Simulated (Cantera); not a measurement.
## Gas-phase reforming

An isothermal, constant-pressure homogeneous reactor starts with CH4 : CO2 = 1 : 4.8 (molar parts), at 1625 K and 0.133 bar.

Computed with Cantera and GRI-Mech 3.0 (53 species, 325 reactions).

```tsv
t (s)	x CH4	x CO2	x H	x CH2CO	x CH2O	x H2O2	x C2H6
0.000200	0.172	0.828	2.21e-7	<1e-12	8.58e-9	<1e-12	1.28e-7
0.000702	0.172	0.827	2.79e-7	3.28e-12	2.79e-7	<1e-12	4.25e-6
0.00247	0.171	0.827	7.82e-7	2.07e-10	7.08e-6	<1e-12	7.06e-5
0.00866	0.164	0.823	4.17e-6	3.07e-8	4.65e-5	<1e-12	0.000337
0.0304	0.133	0.793	1.33e-5	3.17e-6	4.56e-5	<1e-12	0.000238
0.107	0.0811	0.699	1.96e-5	2.54e-5	3.38e-5	<1e-12	9.17e-5
0.375	0.0230	0.534	2.00e-5	9.12e-5	3.31e-5	1.03e-12	2.01e-5
1.32	0.00573	0.412	3.79e-5	6.32e-5	1.05e-5	2.07e-12	2.29e-6
4.62	0.00261	0.332	4.27e-5	8.48e-6	1.86e-6	1.09e-12	2.64e-7
16.2	4.34e-5	0.310	4.40e-5	3.06e-8	2.32e-8	<1e-12	6.29e-11
57.0	2.22e-11	0.310	5.49e-5	<1e-12	1.96e-9	1.43e-12	<1e-12
200	2.22e-11	0.310	5.49e-5	<1e-12	1.96e-9	1.43e-12	<1e-12
```
x: mole fraction; the columns are a selection and need not sum to one.

Equilibrium at this temperature and pressure: CH4 2.36e-11, CO2 0.310, H 5.49e-5, CH2CO <1e-12, CH2O 1.96e-9, H2O2 1.43e-12, C2H6 <1e-12 (gas phase only).
